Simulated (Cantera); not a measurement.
Dilute partial oxidation

A perfectly stirred reactor is fed with 0.305 % C2H6, 1.38 % O2, 98.3 % N2, equivalence ratio 0.78, at 7500 Torr; it is held at 1325 K, and followed from long to short residence time.

Cantera simulation using GRI-Mech 3.0 (53 species, 325 reactions); the numbers are that mechanism's predictions, not measurements.

```csv
τ (s),x C2H6,x O2,x C2H2,x CH3,x H,x CH2
1.3,4.27e-7,0.00312,1.18e-6,2.03e-8,7.18e-8,1.58e-10
0.55,8.27e-7,0.00314,1.58e-6,4.65e-8,1.59e-7,3.94e-10
0.23,1.59e-6,0.00318,2.02e-6,1.06e-7,3.54e-7,9.82e-10
0.098,2.93e-6,0.00326,2.50e-6,2.29e-7,7.60e-7,2.35e-9
0.041,5.36e-6,0.00340,3.14e-6,4.92e-7,1.61e-6,5.63e-9
0.017,1.00e-5,0.00365,4.16e-6,1.08e-6,3.23e-6,1.32e-8
0.0072,1.98e-5,0.00412,6.18e-6,2.41e-6,5.77e-6,2.83e-8
0.0030,4.62e-5,0.00507,1.16e-5,5.70e-6,8.75e-6,5.22e-8
0.0013,0.000118,0.00663,2.53e-5,1.20e-5,1.06e-5,7.34e-8
```
x: mole fraction; the columns are a selection and need not sum to one.
